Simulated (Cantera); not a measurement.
An isothermal, constant-pressure homogeneous reactor starts with C2H4 : O2 : N2 = 0.0042 : 0.0056 : 1 (molar parts), equivalence ratio 2.2, at 1148 K and 2.76 atm. Integrator tolerance rtol = 1e-08.

Detailed kinetics in Cantera: GRI-Mech 3.0 (53 species, 325 reactions). GRI-Mech 3.0 was tuned for natural gas; its chemistry of ethylene as a main component is partial and can be far from experiment.

What does this change do: 0.047 parts CH4 added?


```tsv
quantity	before	after
x(C2H4) at 8.00 s	0.000107 (gas-phase equilibrium <1e-12)	0.00200 (gas-phase equilibrium 0.000951)
x(O2) at 8.00 s	5.45e-6 (gas-phase equilibrium <1e-12)	7.24e-5 (gas-phase equilibrium <1e-12)
x(NO) at 8.00 s	2.22e-10 (gas-phase equilibrium <1e-12)	6.56e-12 (gas-phase equilibrium <1e-12)
x(CH2CO) at 8.00 s	6.56e-7 (gas-phase equilibrium <1e-12)	4.28e-5 (gas-phase equilibrium 5.86e-9)
x(HO2) at 8.00 s	2.10e-10 (gas-phase equilibrium <1e-12)	1.48e-9 (gas-phase equilibrium <1e-12)
```
GRI-Mech 3.0 stops at C3 and has no aromatics, soot or wall deposition, so with more carbon than oxygen in the feed, carbon stays in small species such as C2H2 where larger ones or solid carbon would form.
